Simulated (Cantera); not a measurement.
Input (Python, Cantera):

```python
import numpy as np
import cantera as ct

gas = ct.Solution("gri30.yaml")
gas.TPX = 575, 500000, {'C2H6': 1, 'O2': 3.5, 'N2': 13.2}
flame = ct.FreeFlame(gas, width=0.013)
flame.set_refine_criteria(ratio=3, slope=0.08, curve=0.16)
flame.transport_model = "mixture-averaged"
flame.solve(loglevel=0, auto=True)
z, T = flame.grid, flame.T
thick = (T[-1] - T[0]) / np.gradient(T, z).max()
show = ['C2H6', 'O2', 'H2', 'NO', 'HO2', 'O']
print(f"laminar burning velocity  {flame.velocity[0] * 100:.3f} cm/s")
print(f"burnt temperature         {T[-1]:.1f} K")
print(f"thermal thickness         {thick * 1e3:.4f} mm")
print(f"grid points               {len(z)}")
z0 = z[flame.heat_release_rate.argmax()]
print(f"{'z/mm':>9s}{'T/K':>9s}{'u/(m/s)':>9s}" + "".join(f"{s:>11s}" for s in show))
rows = []
for k in (-3, -2, -1.5, -1, -0.5, -0.25, 0, 0.25, 0.5, 1, 2, 4, 8):
    zz = z0 + k * thick
    rows.append([k * thick, np.interp(zz, z, T), np.interp(zz, z, flame.velocity),
                 *(np.interp(zz, z, flame.X[gas.species_index(s)]) for s in show)])
    print(f"{rows[-1][0] * 1e3:9.3f}{rows[-1][1]:9.1f}{rows[-1][2]:9.3f}" + "".join(f"{x:11.3e}" for x in rows[-1][3:]))
```

Output:

```
laminar burning velocity  88.070 cm/s
burnt temperature         2445.8 K
thermal thickness         0.0796 mm
grid points               146
     z/mm      T/K  u/(m/s)       C2H6         O2         H2         NO        HO2          O
   -0.239    575.2    0.882  5.645e-02  1.975e-01  9.343e-04  2.787e-10  1.815e-07  3.924e-18
   -0.159    577.5    0.887  5.633e-02  1.970e-01  2.556e-03  3.486e-09  2.215e-06  4.143e-16
   -0.119    586.3    0.903  5.609e-02  1.958e-01  4.451e-03  1.713e-08  1.043e-05  3.771e-14
   -0.080    645.0    1.000  5.458e-02  1.897e-01  8.016e-03  1.465e-07  7.423e-05  6.422e-11
   -0.040   1010.3    1.601  3.985e-02  1.536e-01  1.378e-02  2.516e-06  5.347e-04  6.595e-07
   -0.020   1428.4    2.310  1.726e-02  1.104e-01  1.679e-02  8.015e-06  5.197e-04  3.180e-05
    0.000   1843.3    3.027  1.010e-03  6.227e-02  1.663e-02  1.692e-05  1.941e-04  6.004e-04
    0.020   2032.3    3.334  2.220e-06  3.526e-02  1.246e-02  2.910e-05  3.763e-05  2.268e-03
    0.040   2106.8    3.437  1.077e-09  2.533e-02  1.033e-02  3.862e-05  1.967e-05  2.997e-03
    0.080   2193.8    3.553  1.423e-14  1.897e-02  9.327e-03  5.021e-05  1.221e-05  2.629e-03
    0.159   2284.9    3.679  2.576e-20  1.466e-02  7.917e-03  6.654e-05  7.119e-06  1.744e-03
    0.318   2362.1    3.786  7.900e-28  1.119e-02  6.153e-03  9.182e-05  4.037e-06  1.015e-03
    0.636   2413.3    3.855 -4.503e-28  8.676e-03  4.845e-03  1.303e-04  2.561e-06  6.215e-04
```

Detailed kinetics in Cantera: GRI-Mech 3.0 (53 species, 325 reactions). Burning velocities carry a grid error of a few per cent, more on coarse grids.
